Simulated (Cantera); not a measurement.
What does this Cantera script print?

```python
import numpy as np
import cantera as ct

gas_names = """
    O O3
""".split()
cond_names = """
    Ti(a) Ti(b) Ti(L) Ti4O7(s) Ti4O7(L)
""".split()


def load(file, names, dense=False):
    # The tables refer to 1 bar. Condensed volumes are neglected.
    table = {s.name: s for s in ct.Species.list_from_file(file)}
    out = []
    for n in names:
        d = dict(table[n].input_data)
        d["thermo"] = dict(d["thermo"], **{"reference-pressure": 1e5})
        if dense:
            d["equation-of-state"] = {"model": "constant-volume", "density": "1e6 g/cm^3"}
        out.append(ct.Species.from_dict(d))
    return out


species = {s.name: s for s in load("nasa_gas.yaml", gas_names) + load("nasa_condensed.yaml", cond_names)}
# Each term lists the table entries of one substance; the one whose range holds T is used.
reactions = {
    '7 O(g) + 4 Ti = Ti4O7':
        [(-7, ['O']), (-4, ['Ti(a)', 'Ti(b)', 'Ti(L)']), (1, ['Ti4O7(s)', 'Ti4O7(L)'])],
    '7 O3(g) + 12 Ti = 3 Ti4O7':
        [(-7, ['O3']), (-12, ['Ti(a)', 'Ti(b)', 'Ti(L)']), (3, ['Ti4O7(s)', 'Ti4O7(L)'])],
}


def pick(names, T):
    return next(species[n] for n in names if species[n].thermo.min_temp <= T <= species[n].thermo.max_temp)


results = []
for label, terms in reactions.items():
    print(label)
    print("     T/K   dH/kJ  dS/(J/K)   dG/kJ   log10 K")
    for T in [1673, 1698, 1723, 1748, 1773]:
        used = [(nu, pick(names, T)) for nu, names in terms]
        dH = sum(nu * s.thermo.h(T) for nu, s in used) / 1e6
        dS = sum(nu * s.thermo.s(T) for nu, s in used) / 1e3
        dG = dH - T * dS / 1e3
        logK = -dG * 1e6 / (ct.gas_constant * T * np.log(10))
        results.append((label, T, dH, dS, dG, logK, [s.name for _, s in used]))
        print(f"{T:8g} {dH:8.1f} {dS:8.1f} {dG:8.1f} {logK:8.2f}")
```

It prints:

```
7 O(g) + 4 Ti = Ti4O7
     T/K   dH/kJ  dS/(J/K)   dG/kJ   log10 K
    1673  -5143.3  -1053.4  -3380.9   105.56
    1698  -5142.7  -1053.1  -3354.5   103.19
    1723  -5142.2  -1052.8  -3328.2   100.90
    1748  -5141.7  -1052.5  -3301.9    98.67
    1773  -5141.2  -1052.2  -3275.6    96.50
7 O3(g) + 12 Ti = 3 Ti4O7
     T/K   dH/kJ  dS/(J/K)   dG/kJ   log10 K
    1673 -11099.5  -1301.5  -8922.1   278.56
    1698 -11097.7  -1300.4  -8889.6   273.46
    1723 -11096.0  -1299.5  -8857.1   268.51
    1748 -11094.6  -1298.6  -8824.6   263.70
    1773 -11093.3  -1297.9  -8792.1   259.02
```

Cantera with NASA thermochemical tables; ideal gases at 1 bar, condensed phases pure. Condensed species are held in their standard states even where they would react or evaporate.
